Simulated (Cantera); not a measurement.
A Cantera script and what it prints.

```python
import numpy as np
import cantera as ct

gas_names = """
    F O SiF2
""".split()
cond_names = """
    SiO2(Lqz) SiO2(hqz) SiO2(L)
""".split()


# ... load() reads the species with a 1 bar reference pressure and builds the phases ...
species = {s.name: s for s in load("nasa_gas.yaml", gas_names) + load("nasa_condensed.yaml", cond_names)}
# Each term lists the table entries of one substance; the one whose range holds T is used.
reactions = {
    'SiO2 + 2 F(g) = 2 O(g) + SiF2(g)':
        [(-1, ['SiO2(Lqz)', 'SiO2(hqz)', 'SiO2(L)']), (-2, ['F']), (2, ['O']), (1, ['SiF2'])],
}


def pick(names, T):
    return next(species[n] for n in names if species[n].thermo.min_temp <= T <= species[n].thermo.max_temp)


results = []
for label, terms in reactions.items():
    print(label)
    print("     T/K   dH/kJ  dS/(J/K)   dG/kJ   log10 K")
    for T in [300, 1398, 1548, 1698, 1848, 1998, 2148, 2298, 2448, 2598, 2748, 2898]:
        used = [(nu, pick(names, T)) for nu, names in terms]
        dH = sum(nu * s.thermo.h(T) for nu, s in used) / 1e6
        dS = sum(nu * s.thermo.s(T) for nu, s in used) / 1e3
        dG = dH - T * dS / 1e3
        logK = -dG * 1e6 / (ct.gas_constant * T * np.log(10))
        results.append((label, T, dH, dS, dG, logK, [s.name for _, s in used]))
        print(f"{T:8g} {dH:8.1f} {dS:8.1f} {dG:8.1f} {logK:8.2f}")
```

It prints:

```
SiO2 + 2 F(g) = 2 O(g) + SiF2(g)
     T/K   dH/kJ  dS/(J/K)   dG/kJ   log10 K
     300    662.6    219.7    596.6  -103.88
    1398    647.2    200.6    366.7   -13.70
    1548    644.7    198.9    336.8   -11.36
    1698    634.2    192.7    307.1    -9.45
    1848    629.9    190.2    278.4    -7.87
    1998    625.7    188.0    250.0    -6.54
    2148    621.5    186.0    221.9    -5.40
    2298    617.2    184.1    194.2    -4.41
    2448    613.0    182.3    166.7    -3.56
    2598    608.9    180.7    139.5    -2.80
    2748    604.7    179.1    112.5    -2.14
    2898    600.5    177.6     85.8    -1.55
```

Standard-state values (1 bar) from the NASA 1993 polynomials, evaluated with Cantera. The tables' values for SiF2 are old estimates. The tables hold silica as quartz up to 1696 K and as liquid above; real silica melts near 1996 K as cristobalite. Condensed species are held in their standard states even where they would react or evaporate.
